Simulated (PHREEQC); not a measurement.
## Nickel, zinc or cadmium bath

Make-up at 25 °C: 5.1 mmol/kgw NiCl2 and 0.15 mmol/kgw Na2SO4. Closed to the air; pH follows from the charge balance.

Model: ion-association model, wateq4f.dat, run in PHREEQC.

Q: Give the saturation index SI = log(IAP/K) of Ni(OH)2 (Ni(OH)2), Morenosite (NiSO4:7H2O), before anything precipitates. Which could form?

A: Ni(OH)2 -0.96; Morenosite -4.33. All of them are undersaturated. (pH 6.18.)

A positive SI says that a solid can form, not how fast.
